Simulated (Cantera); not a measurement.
Standard-state values (1 bar) from the NASA 1993 polynomials, evaluated with Cantera. Values are per mole of reaction as written; species without (g) are pure solids or liquids, kept so even where they would boil at 1 bar. TiO: taken at fixed stoichiometry.

V + O2(g) ⇌ VO2(g), with ΔH° = -232.7 kJ and ΔS° = 31.1 J/K at 300 K.

### Question
How far is the shortcut ΔG° ≈ ΔH°(300 K) − T·ΔS°(300 K) from the full temperature-dependent value at 1198, 1348, 1498, 1648, 1798, 1948, 2098, 2248, 2398, 2548 K?

### Answer
| T (K) | shortcut (kJ) | full (kJ) | difference (kJ) | difference in log10 K | condensed phases |
|---|---|---|---|---|---|
| 1198 | -269.9 | -263.5 | -6.4 | 0.28 | V(s) |
| 1348 | -274.6 | -266.3 | -8.3 | 0.32 | V(s) |
| 1498 | -279.3 | -268.9 | -10.4 | 0.36 | V(s) |
| 1648 | -283.9 | -271.2 | -12.7 | 0.40 | V(s) |
| 1798 | -288.6 | -273.4 | -15.2 | 0.44 | V(s) |
| 1948 | -293.3 | -275.3 | -18.0 | 0.48 | V(s) |
| 2098 | -298.0 | -277.0 | -21.0 | 0.52 | V(s) |
| 2248 | -302.6 | -277.8 | -24.8 | 0.58 | V(l) |
| 2398 | -307.3 | -277.4 | -29.9 | 0.65 | V(l) |
| 2548 | -312.0 | -276.7 | -35.2 | 0.72 | V(l) |
The shortcut ignores heat capacities and the phase changes listed.
